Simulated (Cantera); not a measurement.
Source: NASA polynomial tables (part measured, part estimated), evaluated in Cantera. Values are per mole of reaction as written; species without (g) are pure solids or liquids, kept so even where they would boil at 1 bar.

### Question
Between 798 and 1798 K, where is each reaction favourable under standard conditions?
- SrF₂ ⇌ Sr + 2 F(g)
- SrF₂ + H₂(g) ⇌ Sr + 2 HF(g)

### Answer
- SrF₂ ⇌ Sr + 2 F(g): ΔG° is 1145 kJ at 798 K and 861 kJ at 1798 K; it stays positive (K < 1). ΔH° is 1321 kJ and ΔS° 256 J/K at 1798 K.
- SrF₂ + H₂(g) ⇌ Sr + 2 HF(g): ΔG° is 526 kJ at 798 K and 363 kJ at 1798 K; it stays positive (K < 1). ΔH° is 599 kJ and ΔS° 131 J/K at 1798 K.
